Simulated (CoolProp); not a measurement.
A single-stage vapour-compression cycle with diethyl ether: evaporating at 294.15 K (dew point), condensing at 340.15 K (bubble point), superheat 10 K, subcooling 8 K, compressor efficiency 0.6, no pressure losses. Each further row changes one setting.

Computed with CoolProp (reference Helmholtz-energy equation of state, Thol 2014).

```
case                              cooling COP  pressure ratio  discharge temperature (K)  refrigerating effect (kJ/kg)  volumetric capacity (kJ/m³)
--------------------------------  -----------  --------------  -------------------------  ----------------------------  ---------------------------
as stated                                3.39            4.63                      358.4                           296                          546
evaporating temperature 299.15 K         3.95               ?                          ?                             ?                          672
condensing temperature 335.15 K             ?            4.01                      353.3                           308                          569
subcooling 13 K                          3.53            4.63                      358.4                           308                          569
superheat 20 K                              ?            4.63                      368.9                           313                            ?
compressor efficiency 0.5                2.82            4.63                      367.4                           296                          546
```

Fill in the missing entries.


- evaporating temperature 299.15 K, pressure ratio: 3.82
- evaporating temperature 299.15 K, discharge temperature (K): 357.0
- evaporating temperature 299.15 K, refrigerating effect (kJ/kg): 303
- condensing temperature 335.15 K, cooling COP: 3.90
- superheat 20 K, cooling COP: 3.45
- superheat 20 K, volumetric capacity (kJ/m³): 557
